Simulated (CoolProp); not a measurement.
CF3OCH3 (HFE-143m) along the isotherm 417.7 K: Z from the reference equation and from simpler models built on Tc = 377.9 K, pc = 3.645 MPa, ω = 0.289; each cubic takes its own stable root.

Computed with CoolProp (reference Helmholtz-energy equation of state, Akasaka 2012).

| p (MPa) | phase | reference |
|---|---|---|
| 0.202 | gas | 0.9856 |
| 0.405 | gas | 0.9709 |
| 0.607 | gas | 0.9561 |
| 0.81 | gas | 0.9410 |
| 1.01 | gas | 0.9259 |
| 1.21 | gas | 0.9105 |
| 1.42 | gas | 0.8941 |
| 1.62 | gas | 0.8782 |
| 1.82 | gas | 0.8621 |

Question: How far does each simpler model (Pitzer virial, van der Waals) lie from the reference over these 9 states: mean and median of the absolute difference, and the worst?

Answer: 
- Pitzer virial: mean 0.8 %, median 0.7 %, worst +1.9 % at 417.7 K and 1.82 MPa
- van der Waals: mean 0.6 %, median 0.7 %, worst +1.1 % at 417.7 K and 1.82 MPa
